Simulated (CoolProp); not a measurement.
The fluid at 298.15 K and 1.19 MPa is throttled through a valve to 0.525 MPa with no heat exchange. The same conditions are run with several fluids, on thermodynamics alone (safety and materials aside).

Computed with CoolProp (reference Helmholtz-energy equation of state of each fluid (methane: Setzmann 1991; R1123: Akasaka 2020; hydrogen chloride: Thol 2018; R13: Platzer 1990; C2F6 (R116): Lemmon 2006)). The equations of Platzer and Polt are older, rougher fits.

### Question
Rank methane, R1123, hydrogen chloride, R13, C2F6 (R116) by temperature change (K), highest first.

### Answer
methane (-2.9), C2F6 (R116) (-6.4), R13 (-8.3), R1123 (-10.1), hydrogen chloride (-10.7)

| fluid | final density (kg/m³) |
|---|---|
| methane | 3.46 |
| R1123 | 19.3 |
| hydrogen chloride | 8.30 |
| R13 | 24.1 |
| C2F6 (R116) | 31.8 |
